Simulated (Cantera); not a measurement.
Feed: 1 mol Ti(NMe₂)₄, 6.9 mol N₂, 120 mol H₂, equilibrated at 1577 °C and 750 Torr.

Method: chemical equilibrium by Gibbs-energy minimisation in Cantera with the NASA 1993 tables (ideal gas, pure condensed phases). The feed counts by its element totals alone. TiC: taken at fixed stoichiometry. The numbers say what is thermodynamically allowed, not how fast it happens.

| species | before | after |
|---|---|---|
| H₂ | 0.934 | 0.930 |
| N₂ | 0.0622 | 0.0606 |
| HCN | 0.00188 | 0.00465 |
| H | 0.000521 | 0.00257 |
| C₂H₂ (acetylene) | 0.000244 | 0.00115 |
| HNC | 7.94e-5 | 0.000302 |
| CH₃ | 6.42e-6 | 1.64e-5 |
| CH₄ | 0.000572 | 0.000303 |
| C(graphite), mol | 6.57 | 5.93 |
| TiC(s), mol | 1.00 | 1.00 |
Gas species are given as mole fractions.

Which change was made?
(A) temperature from 1577 °C to 1525 °C
(B) N₂ from 6.9 to 2.9 mol
(C) temperature from 1577 °C to 750 °C
(D) temperature from 1577 °C to 1802 °C

D, temperature from 1577 °C to 1802 °C
